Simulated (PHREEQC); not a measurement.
A solution holds 2.3 mmol/kgw Al2(SO4)3 and 0.29 mmol/kgw Zn(NO3)2, at 25 °C. Closed to the air; pH follows from the charge balance.

All values are PHREEQC results (ion-association model, phreeqc.dat), not measurements.

**Question.** Give the saturation index SI = log(IAP/K) of Gibbsite (Al(OH)3), Al(OH)3(a) (Al(OH)3), before anything precipitates. Which could form?

**Answer.** Gibbsite +0.87; Al(OH)3(a) -1.82. Supersaturated: Gibbsite. (pH 4.11.)
